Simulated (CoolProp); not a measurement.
A simple Rankine cycle with 1-butene: condensing at 290.15 K, boiler at 1.53 MPa, turbine inlet 370.3 K, turbine efficiency 0.85, pump efficiency 0.7, no recuperator. Each further row changes one setting.

The numbers come from the reference Helmholtz-energy equation of state, Lemmon 2005 in CoolProp. It is a short technical equation, of lower accuracy than the large ones.

| case | thermal efficiency (%) | net work (kJ/kg) | heat in (kJ/kg) | turbine exit temperature (K) | volume ratio over the turbine |
|---|---|---|---|---|---|
| as stated | 14.1 | 65.2 | 462 | 307.5 | 6.89 |
| turbine inlet 390.3 K | 14.2 | 72.2 | 508 | 330.2 | 6.65 |
| condensing temperature 282.15 K | 15.5 | 74.5 | 480 | 300.3 | 8.87 |
| boiler pressure 1.07 MPa | 12.0 | 57.7 | 481 | 323.0 | 4.56 |
| turbine efficiency 0.75 | 12.4 | 57.2 | 462 | 312.3 | 7.02 |
